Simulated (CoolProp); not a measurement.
A single-stage vapour-compression cycle with the fluid: evaporating at 280.15 K (dew point), condensing at 346.15 K (bubble point), superheat 10 K, subcooling 5 K, compressor efficiency 0.85, no pressure losses. The same conditions are run with several fluids, on thermodynamics alone (safety and materials aside).

Values from CoolProp's reference Helmholtz-energy equation of state of each fluid (n-pentane: Thol 2019; chloromethane (R40): Thol 2014; R245ca: Zhou 2016; isopentane: Lemmon 2006; R245fa: Akasaka 2015; R152A: Outcalt 1996).

| fluid | cooling COP | pressure ratio | discharge temperature (K) | refrigerating effect (kJ/kg) | volumetric capacity (kJ/m³) |
|---|---|---|---|---|---|
| n-pentane | … | 9.22 | 347.7 | … | 254 |
| chloromethane (R40) | 2.81 | 5.77 | 425.0 | 302 | 2230 |
| R245ca | … | 10.0 | 351.4 | 138 | 368 |
| isopentane | 2.73 | 8.30 | 346.2 | 232 | … |
| R245fa | 2.69 | 9.09 | 353.1 | 127 | 528 |
| R152A | 2.63 | 5.98 | 379.4 | 196 | 1980 |

Question: What belongs in the gaps?

Answer: 
- n-pentane, cooling COP: 2.78
- n-pentane, refrigerating effect (kJ/kg): 251
- R245ca, cooling COP: 2.74
- isopentane, volumetric capacity (kJ/m³): 328

The compression ends wet for: isopentane.
